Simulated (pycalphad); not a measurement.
All values are pycalphad results on the COST 507 light-alloy database (1999) (1 atm), not direct measurements. No gas phase is included, though pure Mn would boil below 2600 K. The database dates from 1999; later assessments differ in places, in temperatures and in the compounds included. The system is extrapolated from its subsystems; higher-order compounds may be missing. Diffusion is slow at the low end, where real alloys seldom reach equilibrium.

Molar enthalpy of Ti-4.15Si-0.29Mn (at.%) in equilibrium (SER reference):

| T (K) | H (kJ/mol) | phases |
|---|---|---|
| 2600 | 92.56 | LIQUID |
| 2480 | 87.10 | LIQUID |
| 2360 | 81.64 | LIQUID |
| 2240 | 76.18 | LIQUID |
| 2120 | 70.72 | LIQUID |
| 2000 | 65.26 | LIQUID |
| 1920 | 61.62 | LIQUID |
| 1880 | 59.80 | LIQUID |
| 1760 | 46.52 | BCC_A2 + LIQUID |
| 1640 | 37.99 | BCC_A2 + LIQUID |
| 1600 | 36.20 | BCC_A2 |
| 1560 | 34.89 | BCC_A2 |
| 1520 | 33.61 | BCC_A2 |
| 1400 | 29.48 | BCC_A2 + SITI3 |
| 1280 | 25.35 | BCC_A2 + SITI3 |
| 1160 | 21.42 | BCC_A2 + SITI3 |
| 1040 | 13.61 | HCP_A3 + SITI3 + BCC_A2 |
| 920 | 9.72 | HCP_A3 + SITI3 |
| 800 | 5.95 | HCP_A3 + SITI3 + ALPHA_TIMN |
| 680 | 2.26 | HCP_A3 + SITI3 + ALPHA_TIMN |
| 560 | -1.27 | HCP_A3 + SITI3 + ALPHA_TIMN |

Cooling from 1880 K to 1600 K, across the freezing range, releases 23.6 kJ/mol, or 501 J/g. The slope is 45 J/(mol K) in the liquid and 33 J/(mol K) just below the solidus, where it includes any heat of precipitation. Liquidus 1864 K, solidus 1630 K. Changes were sought between steps of 40 K, so a narrower field can be missed.

Database names, with the compositions (at.%) that they take in these runs: SITI3: Ti 75 Si 25; ALPHA_TIMN: Ti 50 Mn 50. BCC_A2 is bcc; HCP_A3 is hcp.
